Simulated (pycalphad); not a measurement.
Source of the numbers: pycalphad with the COST 507 light-alloy database (1999); pressure 1 atm. The database dates from 1999; later assessments differ in places, in temperatures and in the compounds included. Phase fractions are per mole of atoms.

**Question.** Give the equilibrium state of Hf-10.52B (wt.%) at 2152 °C.

**Answer.** B2M, fraction 0.985, with 10.8 B wt.%; liquid, fraction 0.015, with 1.8 B wt.%.

**Question.** Give the equilibrium state of Hf-10.52B (wt.%) at 1702 °C.

**Answer.** 
```
T = 1975.00 K, P = 101325 Pa, N = 1 mol of atoms
G = -181517 J/mol, H = -61987 J/mol, S = 60.52 J/(mol K)  (SER reference)
chemical potentials (J/mol): Hf -149577, B -197971
phase             fraction      x(Hf)       x(B)
B2M                 0.9600     0.3333     0.6667
BM                  0.0400     0.5000     0.5000
```

Database names, with the compositions (at.%) that they take in these runs: B2M: B 67 Hf 33; BM: Hf 50 B 50.
